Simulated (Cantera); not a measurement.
## Stirred combustor or abatement burner

A perfectly stirred reactor is fed with 2.74 % C2H6, 20.4 % O2, 76.8 % N2, equivalence ratio 0.47, at 0.710 bar; it is adiabatic with a 600 K inlet, and is followed from long to short residence time, starting on the burning branch (τ in s: 0.023, 0.011, 0.0049, 0.0023, 0.0011, 0.00049, 0.00023, 0.00011, 4.9e-05, 2.3e-05, 1.1e-05).

Cantera simulation using GRI-Mech 3.0 (53 species, 325 reactions); the numbers are that mechanism's predictions, not measurements.

```json
[
 {"τ (s)": "0.023", "T (K)": "1667", "x C2H6": "4.62e-6", "x O2": "0.107", "x NO2": "1.11e-8", "x CH2O": "1.81e-6", "x C2H2": "1.32e-6"},
 {"τ (s)": "0.011", "T (K)": "1657", "x C2H6": "7.51e-6", "x O2": "0.107", "x NO2": "7.60e-9", "x CH2O": "3.36e-6", "x C2H2": "1.40e-6"},
 {"τ (s)": "0.0049", "T (K)": "1640", "x C2H6": "1.30e-5", "x O2": "0.107", "x NO2": "5.07e-9", "x CH2O": "6.65e-6", "x C2H2": "1.45e-6"},
 {"τ (s)": "0.0023", "T (K)": "1616", "x C2H6": "2.28e-5", "x O2": "0.108", "x NO2": "3.59e-9", "x CH2O": "1.27e-5", "x C2H2": "1.50e-6"},
 {"τ (s)": "0.0011", "T (K)": "1582", "x C2H6": "4.22e-5", "x O2": "0.109", "x NO2": "2.55e-9", "x CH2O": "2.46e-5", "x C2H2": "1.64e-6"},
 {"τ (s)": "0.00049", "T (K)": "1522", "x C2H6": "0.000102", "x O2": "0.113", "x NO2": "1.57e-9", "x CH2O": "5.79e-5", "x C2H2": "2.43e-6"},
 {"τ (s)": "0.00023", "T (K)": "600", "x C2H6": "0.0274", "x O2": "0.204", "x NO2": "<1e-12", "x CH2O": "<1e-12", "x C2H2": "<1e-12"},
 {"τ (s)": "0.00011", "T (K)": "600", "x C2H6": "0.0274", "x O2": "0.204", "x NO2": "<1e-12", "x CH2O": "<1e-12", "x C2H2": "<1e-12"},
 {"τ (s)": "4.9e-5", "T (K)": "600", "x C2H6": "0.0274", "x O2": "0.204", "x NO2": "<1e-12", "x CH2O": "<1e-12", "x C2H2": "<1e-12"},
 {"τ (s)": "2.3e-5", "T (K)": "600", "x C2H6": "0.0274", "x O2": "0.204", "x NO2": "<1e-12", "x CH2O": "<1e-12", "x C2H2": "<1e-12"},
 {"τ (s)": "1.1e-5", "T (K)": "600", "x C2H6": "0.0274", "x O2": "0.204", "x NO2": "<1e-12", "x CH2O": "<1e-12", "x C2H2": "<1e-12"}
]
```
x: mole fraction; the columns are a selection and need not sum to one.
